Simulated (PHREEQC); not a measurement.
Solution (25 °C): 0.87 mol KCl, 0.36 mol H3BO3 and 0.11 mol NaCl per kg of water. Closed to the air; pH follows from the charge balance.

All values are PHREEQC results (Pitzer model, pitzer.dat), not measurements.

Task: Give the saturation index SI = log(IAP/K) of NaB5O8:5H2O (NaB5O8:5H2O), Boric_acid,s (B(OH)3), Halite (NaCl), Sylvite (KCl), KB5O8:4H2O (KB5O8:4H2O), before anything precipitates. Which could form?

Result: NaB5O8:5H2O -5.16; Boric_acid,s -0.45; Halite -2.95; Sylvite -1.42; KB5O8:4H2O -3.07. All of them are undersaturated. (pH 4.25.)

A positive SI says that a solid can form, not how fast.
